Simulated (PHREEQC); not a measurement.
Dissolve 62 mmol/kgw CsOH, 0.75 mmol/kgw NiSO4, 13 mmol/kgw Ba(NO3)2 and 67 mmol/kgw SrCl2 at 50 °C. Closed to the air; pH follows from the charge balance.

The numbers come from PHREEQC with the ion-association model, wateq4f.dat.

| quantity | before | after |
|---|---|---|
| pH | 11.87 | 11.87 |
| SrOH+ (mol/kgw) | 0.000966 | 0.000998 |
| SrSO4 (mol/kgw) | 0.000324 | 0.000380 |
| SO4-2 (mol/kgw) | 0.000316 | 0.000344 |
| BaOH+ (mol/kgw) | 0.000110 | 2.30e-5 |
| BaSO4 (mol/kgw) | 0.000110 | 2.60e-5 |
| SI of Celestite (SrSO4) | +0.87 | +0.94 |

Task: What was changed between the two runs?
A. NiSO4 from 0.00075 to 0.0015 mol/kgw
B. Ba(NO3)2 replaced by Ba(OH)2 at the same molality
C. temperature from 50 to 25 °C
D. Ba(NO3)2 from 0.013 to 0.0026 mol/kgw
E. CsOH replaced by CsCl at the same molality

Result: D, Ba(NO3)2 from 0.013 to 0.0026 mol/kgw

No solid was allowed to form. Some of these states are supersaturated (in Barite, Celestite, for instance). In wateq4f.dat the enthalpy of Ni(OH)2 has the wrong sign, so its saturation index can't be trusted away from 25 °C. Away from 25 °C the constants follow the database's enthalpies or fits; those with neither stay at their 25 °C values.
